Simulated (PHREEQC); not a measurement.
PHREEQC input (ion-association model, wateq4f.dat):

```
SOLUTION 1
  temp 25
  units mol/kgw
  pH 7 charge
END
SELECTED_OUTPUT 1
  -reset false
  -pH true
  -pe true
  -ionic_strength true
  -water true
  -totals C Cd C(-4) C(4)
  -molalities H+ CO3-2 Cd+2 CO2 HCO3- O2 OH- Cd(CO3)2-2 CdOH+ Cd(OH)2
    Cd(OH)3- Cd(OH)4-2 Cd2OH+3 CdHCO3+ CdCO3
  -equilibrium_phases Otavite Cd(OH)2
PRINT
  -reset false
USE solution 1
EQUILIBRIUM_PHASES 1
  Otavite 0 0.1
  Cd(OH)2 0 0
  O2(g) -0.68 10
  CO2(g) -5 10
END
# ... the last block is repeated for the other 10 points of log pCO2 (atm)
```

Selected output (columns that matter, 11 of 11 rows; log pCO2 (atm) added in front):

```
log pCO2 (atm)	pH	mu	C	Cd	m_H+	m_Cd+2	m_CO2	m_OH-	Otavite
-5	8.0492	2.7604e-05	1.7501e-05	9.2279e-06	8.983e-09	9.1384e-06	3.4045e-07	1.1281e-06	0.099991
-4.5	7.7231	3.9258e-05	2.6647e-05	1.3103e-05	1.9056e-08	1.3036e-05	1.0766e-06	5.3301e-07	0.099987
-4	7.3927	5.7105e-05	4.1206e-05	1.9047e-05	4.0835e-08	1.8986e-05	3.4045e-06	2.4948e-07	0.099981
-3.5	7.0611	8.3769e-05	6.6545e-05	2.7933e-05	8.7796e-08	2.7859e-05	1.0766e-05	1.1646e-07	0.099972
-3	6.7291	0.00012332	0.00011637	4.1115e-05	1.8895e-07	4.0995e-05	3.4045e-05	5.4349e-08	0.099959
-2.5	6.3973	0.00018188	0.00022929	6.0639e-05	4.0674e-07	6.0408e-05	0.00010766	2.5383e-08	0.099939
-2	6.0658	0.00026865	0.00052042	8.9572e-05	8.7539e-07	8.9095e-05	0.00034043	1.187e-08	0.09991
-1.5	5.7347	0.00039741	0.0013434	0.00013252	1.8833e-06	0.0001315	0.0010765	5.5601e-09	0.099867
-1	5.4042	0.00058889	0.0038009	0.0001964	4.0492e-06	0.00019422	0.0034041	2.6101e-09	0.099804
-0.5	5.0745	0.00087436	0.011356	0.00029167	8.6977e-06	0.000287	0.010764	1.2287e-09	0.099708
0	4.7458	0.0013012	0.034922	0.00043421	1.8656e-05	0.00042419	0.034035	5.8032e-10	0.099566
```
